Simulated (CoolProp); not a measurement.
A single-stage vapour-compression cycle with 1-butene: evaporating at 313.15 K (dew point), condensing at 383.15 K (bubble point), superheat 0 K, subcooling 2 K, compressor efficiency 0.7, no pressure losses. Each further row changes one setting.

Computed with CoolProp (reference Helmholtz-energy equation of state, Lemmon 2005). It is a short technical equation, of lower accuracy than the large ones.

| case | cooling COP | pressure ratio | discharge temperature (K) | refrigerating effect (kJ/kg) | volumetric capacity (kJ/m³) |
|---|---|---|---|---|---|
| as stated | 1.84 | 4.71 | 389.4 | 162 | 1800 |
| evaporating temperature 318.15 K | 2.09 | [?] | [?] | [?] | 2130 |
| condensing temperature 378.15 K | [?] | 4.29 | [?] | 177 | 1970 |
| subcooling 7 K | 2.01 | 4.71 | 389.4 | 177 | 1970 |
| superheat 10 K | [?] | 4.71 | [?] | [?] | 1910 |
| compressor efficiency 0.6 | 1.57 | 4.71 | 395.0 | 162 | 1800 |

Some entries are withheld; supply them.


- evaporating temperature 318.15 K, pressure ratio: 4.12
- evaporating temperature 318.15 K, discharge temperature (K): 388.7
- evaporating temperature 318.15 K, refrigerating effect (kJ/kg): 168
- condensing temperature 378.15 K, cooling COP: 2.12
- condensing temperature 378.15 K, discharge temperature (K): 384.2
- superheat 10 K, cooling COP: 1.92
- superheat 10 K, discharge temperature (K): 398.4
- superheat 10 K, refrigerating effect (kJ/kg): 179
